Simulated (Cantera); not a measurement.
A closed system holds: 1 mol CF₄, held at 1330 Pa.

Method: chemical equilibrium by Gibbs-energy minimisation in Cantera with the NASA 1993 tables (ideal gas, pure condensed phases). Candidate condensed phases: C; 13 gas species. Gases not in the tables: C₂F₆ and larger saturated fluorocarbons. Kinetics and transport are ignored. All values below are at 2375 K.

Base state: F 0.546, CF₂ 0.262, CF₄ 0.176, CF₃ 0.0135, CF 0.00275 (mole fractions); condensed: gas only.

Q: What changes in the equilibrium state with this change: CF₄ replaced by CCl₄?

A: 
```csv
species,before,after
Cl,0,0.998
Cl₂,0,0.00217
C₂Cl₂,0,1.05e-5
F,0.546,0
CF₂,0.262,0
CF₄,0.176,0
CF₃,0.0135,0
CF,0.00275,0
"C(graphite), mol",0,1.000
```

Q: What changes in the equilibrium state with this change: pressure from 1330 Pa to 34.0 Pa?

A: 
```tsv
species	before	after
F	0.546	0.901
CF₂	0.262	0.0787
CF	0.00275	0.0196
CF₄	0.176	9.34e-5
CF₃	0.0135	0.000170
C₃	5.93e-8	0.000188
C₂	2.31e-8	1.69e-5
C	4.73e-7	8.01e-5
C(graphite), mol	0	0.632
```
